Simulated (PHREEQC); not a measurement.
A solution holds 0.042 mol NaHCO3, 0.0035 mol Na2SO4 and 0.0003 mol NaCl per kg of water, at 25 °C. Closed to the air; pH follows from the charge balance.

All values are PHREEQC results (Pitzer model, pitzer.dat), not measurements.

Question: Give the saturation index SI = log(IAP/K) of Thenardite (Na2SO4), Nahcolite (NaHCO3), Natron (Na2CO3:10H2O), Mirabilite (Na2SO4:10H2O), before anything precipitates. Which could form?

Answer: Thenardite -5.35; Nahcolite -2.40; Natron -5.58; Mirabilite -4.41. All of them are undersaturated. (pH 8.13.)

A positive SI says that a solid can form, not how fast.
